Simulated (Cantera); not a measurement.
An isothermal, constant-pressure homogeneous reactor starts with 0.315 % C₂H₆, 4.11 % O₂, 95.6 % N₂, at 1450 K and 1.58 atm.

Cantera simulation using GRI-Mech 3.0 (53 species, 325 reactions); the numbers are that mechanism's predictions, not measurements.

x: mole fraction; the columns are a selection and need not sum to one.

```
t (s)     x C₂H₆    x O₂   x CH₃      x O  x C₂H₄
--------  ------  ------  ------  -------  ------
0.000600  <1e-12  0.0307  <1e-12      ___  <1e-12
0.00148   <1e-12  0.0302  <1e-12      ___  <1e-12
0.00364   <1e-12  0.0301  <1e-12      ___  <1e-12
0.00896   <1e-12  0.0300  <1e-12      ___  <1e-12
0.0221    <1e-12  0.0300  <1e-12      ___  <1e-12
0.0544    <1e-12  0.0300  <1e-12      ___  <1e-12
0.134     <1e-12  0.0300  <1e-12      ___  <1e-12
0.330     <1e-12  0.0300  <1e-12  2.77e-7  <1e-12
0.812     <1e-12  0.0300  <1e-12  2.77e-7  <1e-12
2.00      <1e-12  0.0300  <1e-12  2.77e-7  <1e-12
```

### Question
Complete the blanks.

### Answer

- 0.000600, x O: 0.000550
- 0.00148, x O: 0.000182
- 0.00364, x O: 4.70e-5
- 0.00896, x O: 1.05e-5
- 0.0221, x O: 2.38e-6
- 0.0544, x O: 6.78e-7
- 0.134, x O: 3.24e-7
